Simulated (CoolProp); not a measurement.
CF3OCH3 (HFE-143m) at several states: Z from the reference equation and from simpler models built on Tc = 377.9 K, pc = 3.645 MPa, ω = 0.289; each cubic takes its own stable root.

Model: reference Helmholtz-energy equation of state, Akasaka 2012, in CoolProp.

```csv
T (K),p (MPa),phase,reference,van der Waals,Redlich-Kwong,Soave-Redlich-Kwong,Peng-Robinson
290.8,0.0638,gas,0.9830,0.9903,0.9874,0.9862,0.9853
329,0.192,gas,0.9672,0.9778,0.9729,0.9711,0.9688
330.7,0.186,gas,0.9689,0.9788,0.9741,0.9725,0.9703
324.1,3.85,liquid,0.1399,0.2423,0.1773,0.1692,0.1496
360.8,0.0179,gas,0.9978,0.9984,0.9981,0.9980,0.9978
```
